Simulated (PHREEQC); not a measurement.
Part of a PHREEQC output (ion-association model, phreeqc.dat) (species under 1e-09 mol/kgw left out):

```
Initial solution 1.

-----------------------------Solution composition------------------------------

	Elements           Molality       Moles

	F                 2.818e-01   2.818e-01
	N(-3)             1.300e-03   1.300e-03
	P                 1.500e-02   1.500e-02
	Si                3.200e-03   3.200e-03

----------------------------Description of solution----------------------------

                                       pH  =   1.844      Charge balance
                                       pe  =   4.000
    Specific Conductance (µS/cm,  89°C)  = 15422
                        Density (g/cm³)  =   0.96880
                               Volume (L)  =   1.03965
                        Activity of water  =   0.995
                 Ionic strength (mol/kgw)  =   2.090e-02
                       Mass of water (kg)  =   1.000e+00
                 Total alkalinity (eq/kg)  =  -2.955e-01
                       Temperature (°C)  =  89.00
                  Electrical balance (eq)  =  -1.512e-13
 Percent error, 100*(Cat-|An|)/(Cat+|An|)  =  -0.00
                               Iterations  =  17
                                  Total H  = 1.113303e+02
                                  Total O  = 5.556622e+01

----------------------------Distribution of species----------------------------

                                               Log       Log       Log    mole V
   Species          Molality    Activity  Molality  Activity     Gamma  cm³/mol

   H+              1.640e-02   1.433e-02    -1.785    -1.844    -0.059      0.00
   H2O             5.551e+01   9.950e-01     1.744    -0.002     0.000     18.65
F             2.818e-01
   HF              2.507e-01   2.519e-01    -0.601    -0.599     0.002     14.02
   HF2-            4.015e-03   3.417e-03    -2.396    -2.466    -0.070     22.18
   F-              3.855e-03   3.266e-03    -2.414    -2.486    -0.072     -3.03
   SiF6-2          3.200e-03   1.715e-03    -2.495    -2.766    -0.271     42.01
N(-3)         1.300e-03
   NH4+            1.300e-03   1.093e-03    -2.886    -2.961    -0.075     17.79
   NH3             1.732e-09   1.741e-09    -8.761    -8.759     0.002     24.01
P             1.500e-02
   H3PO4           1.157e-02   1.163e-02    -1.937    -1.935     0.002     49.22
   H2PO4-          3.428e-03   2.940e-03    -2.465    -2.532    -0.067     31.10
   HPO4-2          3.194e-08   1.711e-08    -7.496    -7.767    -0.271      2.39
Si            3.200e-03
   SiF6-2          3.200e-03   1.715e-03    -2.495    -2.766    -0.271     42.01
   H4SiO4          2.758e-09   2.771e-09    -8.559    -8.557     0.002     49.11

------------------------------Saturation indices-------------------------------

  Phase               SI** log IAP   log K(362 K,   1 atm)

  Chalcedony       -5.61     -8.55   -2.94  SiO2
  H2(g)           -11.95    -15.07   -3.12  H2
  H2O(g)           -0.18     -0.00    0.18  H2O
  NH3(g)           -9.50     -8.76    0.74  NH3
  O2(g)           -42.14    -45.25   -3.11  O2
  Quartz           -5.35     -8.55   -3.20  SiO2
  SiO2(a)          -6.27     -8.55   -2.28  SiO2

**For a gas, SI = log10(fugacity). Fugacity = pressure * phi / 1 atm.
  For ideal gases, phi = 1.
```

**Question.** What share of the F does its main species hold, and what mean charge does dissolved F carry?

**Answer.** HF holds 89 % of the F; over all its species the charge per F is -0.05.

No solid was allowed to form. Away from 25 °C the constants follow the database's enthalpies or fits; those with neither stay at their 25 °C values. SiF6-2 is the database's only silicon fluoride. Rows of some solids may be left out of the saturation table. The pe isn't typed and stays at its default of 4, so the indices of metals, sulfur and redox gases mean little. The printed conductance leaves out ions that have no diffusion coefficient in the database. Solids whose constants lack an enthalpy keep their 25 °C log K in the table.
